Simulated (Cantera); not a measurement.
An isothermal, constant-pressure homogeneous reactor starts with C2H4 : O2 : N2 = 0.0042 : 0.0056 : 1 (molar parts), equivalence ratio 2.2, at 1148 K and 160000 Pa.

Cantera simulation using GRI-Mech 3.0 (53 species, 325 reactions); the numbers are that mechanism's predictions, not measurements. GRI-Mech 3.0 was tuned for natural gas; its chemistry of ethylene as a main component is partial and can be far from experiment.

x: mole fraction; the columns are a selection and need not sum to one.

```
t (s)         x C2H4        x O2        x NO     x CH2CO       x HO2
--------  ----------  ----------  ----------  ----------  ----------
0.000400     0.00416     0.00555      <1e-12    2.84e-11    2.73e-11
0.00120      0.00416     0.00555      <1e-12     2.58e-8     2.49e-8
0.00361   (withheld)  (withheld)  (withheld)  (withheld)  (withheld)
0.0109       0.00153     0.00233     2.43e-9    0.000185     2.36e-6
0.0326      0.000888     0.00127     2.32e-9     7.88e-5     8.40e-7
0.0981      0.000482    0.000576     1.86e-9     3.19e-5     2.61e-7
0.295     (withheld)  (withheld)  (withheld)  (withheld)  (withheld)
0.886       0.000164     9.09e-5    7.85e-10     6.63e-6     1.71e-8
2.66        0.000105     3.31e-5    5.52e-10     2.71e-6     3.24e-9
8.00         7.44e-5     1.09e-5    4.27e-10     9.06e-7    4.85e-10
```

Some entries are withheld; supply them.


- 0.00361, x C2H4: 0.00259
- 0.00361, x O2: 0.00387
- 0.00361, x NO: 1.85e-9
- 0.00361, x CH2CO: 0.000291
- 0.00361, x HO2: 7.24e-6
- 0.295, x C2H4: 0.000273
- 0.295, x O2: 0.000235
- 0.295, x NO: 1.23e-9
- 0.295, x CH2CO: 1.44e-5
- 0.295, x HO2: 7.21e-8
